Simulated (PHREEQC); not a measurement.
Na2CO3 is added in steps, without added water, to 1 kg of water holding 0.031 mol CdSO4, 0.0017 mol NaCl and 0.00025 mol H2SO4, at 20 °C. Oxygen alone is held at its pressure in air (log pO2 = -0.68). The system is closed to CO2. The run lets Cd(OH)2, Otavite, CdOHCl, Halite, Mirabilite, Nahcolite, Natron precipitate or redissolve, and no other solid.

Base run: PHREEQC, ion-association model, wateq4f.dat. Each further column changes one thing. The table gives pH.

| Na2CO3 added (mol) | base | CdSO4 replaced by Na2SO4 at the same molality | diluted 2-fold with water | temperature from 20 to 5 °C | no solid may form |
|---|---|---|---|---|---|
| 0 | 3.57 | 3.68 | … | 3.53 | 3.57 |
| 0.002583 | 5.25 | 10.37 | 5.52 | 5.40 | 9.18 |
| 0.005167 | 5.27 | 10.63 | 5.58 | 5.42 | 9.38 |
| 0.009042 | 5.32 | 10.80 | 5.70 | 5.47 | 9.51 |
| 0.01162 | 5.35 | 10.87 | 5.82 | 5.50 | … |
| 0.01421 | 5.39 | 10.92 | 6.08 | 5.54 | 9.62 |
| 0.01679 | 5.44 | 10.96 | 10.35 | 5.58 | 9.66 |
| 0.01937 | 5.49 | 10.99 | 10.71 | 5.63 | 9.69 |
| 0.02196 | 5.55 | … | 10.84 | 5.70 | 9.73 |
| 0.02583 | 5.68 | 11.06 | 10.95 | 5.83 | 9.78 |
| 0.02842 | 5.84 | 11.08 | 11.00 | 5.99 | 9.81 |
| 0.031 | 6.38 | 11.10 | 11.04 | 6.53 | 9.84 |

Task: Some entries are withheld; supply them.

Result: 
- 0, diluted 2-fold with water: 3.81
- 0.01162, no solid may form: 9.57
- 0.02196, CdSO4 replaced by Na2SO4 at the same molality: 11.02

 The database's cadmium carbonate complexes are estimates of doubtful size. Away from 25 °C the constants follow the database's enthalpies or fits; those with neither stay at their 25 °C values. In at least one series the solution becomes supersaturated in solids that the run did not let form, among them Cd(OH)2, Otavite, CdOHCl. Solids allowed in the column 'CdSO4 replaced by Na2SO4 at the same molality': Halite, Mirabilite, Nahcolite, Natron.
